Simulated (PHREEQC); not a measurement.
# Hard or scaling water: speciation

Solution (7.1 °C): 0.12 mol SrCl2, 0.00039 mol Na2SO4 and 0.00062 mol KCl per kg of water. Closed to the air; pH follows from the charge balance.

The numbers come from PHREEQC with the ion-association model, phreeqc.dat.

This is a speciation only: nothing precipitates in the calculation.

Problem. Estimate the activity of water.

Solution. activity of water 0.994.

Problem. In which forms is S present?

Solution. SrSO4 54 %, SO4-2 46 % of the S.

The solution is supersaturated, for example in Celestite, so a real one may precipitate; this is no full list. Species that the database lacks are ignored. Constants without temperature data keep their 25 °C values here.
